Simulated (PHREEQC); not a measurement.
Consider water at 25 °C with 0.034 mol NH3 and 3.5e-07 mol H4SiO4 per kg of water. Closed to the air; pH follows from the charge balance.

The numbers come from PHREEQC with the ion-association model, phreeqc.dat.

Q: Give the saturation index SI = log(IAP/K) of SiO2(a) (SiO2), Chalcedony (SiO2), before anything precipitates. Which could form?

A: SiO2(a) -4.84; Chalcedony -4.01. All of them are undersaturated. (pH 10.88.)

A positive SI says that a solid can form, not how fast.
